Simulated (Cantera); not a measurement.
Predominance diagram of Cu at 1325 K against the partial pressures of O2 and F2 (log10, bar). Cantera with NASA thermochemical tables; ideal gases at 1 bar, condensed phases pure. Candidates: Cu(s), CuF2(l), CuO(s), Cu2O(s). Only these pure phases compete in this equilibrium. 

```
log p(F2) \ log p(O2)
        columns: -17, -16, -15, -14, -13, -12, -11, -10, -9, -8, -7, -6, -5, -4, -3, -2, -1, 0
      0  A A A A A A A A A A A A A A A A A A
   -1.2  A A A A A A A A A A A A A A A A A A
   -2.4  A A A A A A A A A A A A A A A A A A
   -3.5  A A A A A A A A A A A A A A A A A A
   -4.7  A A A A A A A A A A A A A A A A A A
   -5.9  A A A A A A A A A A A A A A A A A A
   -7.1  A A A A A A A A A A A A A A A A A A
   -8.3  A A A A A A A A A A A A A A A A A A
   -9.5  A A A A A A A A A A A A A A A A A A
  -10.6  A A A A A A A A A A A A A A A A A A
  -11.8  A A A A A A A A A A A A A A A A A A
    -13  A A A A A A A A A A A A A A A A B C
```

A: CuF2(l); B: Cu2O(s); C: CuO(s).
